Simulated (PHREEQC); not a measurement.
0.01 mol of Chalcedony (SiO2) is brought to equilibrium with 1 kg of water holding 0.1 mol/kgw NaCl, at 25 °C, the pH being set by adding NaOH or HCl. Oxygen alone is held at its pressure in air (log pO2 = -0.68). The system is closed to CO2. The run lets Chalcedony precipitate or redissolve, and no other solid.

All values are PHREEQC results (ion-association model, phreeqc.dat), not measurements.

Predict H3SiO4- (mol/kgw), H2SiO4-2 (mol/kgw) at pH = 5.2, 6.4, 9.2.


| pH | H3SiO4- (mol/kgw) | H2SiO4-2 (mol/kgw) |
|---|---|---|
| 5.2 | 8.48e-9 | 0 |
| 6.4 | 1.34e-7 | 4.57e-14 |
| 9.2 | 8.48e-5 | 1.82e-8 |
